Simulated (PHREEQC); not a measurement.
Dissolve 24 mmol/kgw (NH4)2SiF6 at 25 °C. Closed to the air; pH follows from the charge balance.

Equilibrium calculation in PHREEQC: ion-association model, phreeqc.dat.

Q: Give the saturation index SI = log(IAP/K) of Quartz (SiO2), Chalcedony (SiO2), SiO2(a) (SiO2), before anything precipitates. Which could form?

A: Quartz +0.83; Chalcedony +0.41; SiO2(a) -0.43. Supersaturated: Quartz, Chalcedony. (pH 3.14.)

SiF6-2 is the database's only silicon fluoride.

A positive SI says that a solid can form, not how fast.
